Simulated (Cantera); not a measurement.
Standard-state values (1 bar) from the NASA 1993 polynomials, evaluated with Cantera. Values are per mole of reaction as written; species without (g) are pure solids or liquids, kept so even where they would boil at 1 bar. NbO: taken at fixed stoichiometry.

2 NO2(g) + 4 NbO = 4 NbO2 + N2(g), with ΔH° = -1569.5 kJ and ΔS° = -254.8 J/K at 300 K.

**Question.** How far is the shortcut ΔG° ≈ ΔH°(300 K) − T·ΔS°(300 K) from the full temperature-dependent value at 623, 823, 1023, 1223, 1423, 1623, 1823, 2023 K?

**Answer.** 
```csv
T (K),shortcut (kJ),full (kJ),difference (kJ),difference in log10 K
623,-1410.8,-1414.5,3.6,-0.30
823,-1359.9,-1368.9,9.0,-0.57
1023,-1308.9,-1325.9,17.0,-0.87
1223,-1258.0,-1287.4,29.5,-1.26
1423,-1207.0,-1251.7,44.7,-1.64
1623,-1156.1,-1217.0,60.9,-1.96
1823,-1105.1,-1182.9,77.8,-2.23
2023,-1054.2,-1149.1,95.0,-2.45
```
The shortcut ignores the heat-capacity change of the reaction.
